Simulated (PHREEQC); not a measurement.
Model water analysis in mg/L, 20 °C, pH 7.14, pe 2.3: Na 51.8; K 0.214; Ca 207; Mg 0.424; Cl 410; S(6) as SO4 38.2; Alkalinity as HCO3 27.9; Ba 2.75; Zn 3.47.

Na is adjusted to close the charge balance.
Valence states are taken as typed.

Computed with PHREEQC (ion-association model, phreeqc.dat).

This is a speciation only: nothing precipitates in the calculation.

Question: Estimate the specific conductance.

Answer: specific conductance 1310 µS/cm.

Question: In which forms is C present?

Answer: HCO3- 83 %, CO2 13 %, CaHCO3+ 3.0 % of the C.

Saturation is exceeded, for instance for Barite; the values hold only as long as no solid forms. Species that the database lacks are ignored.
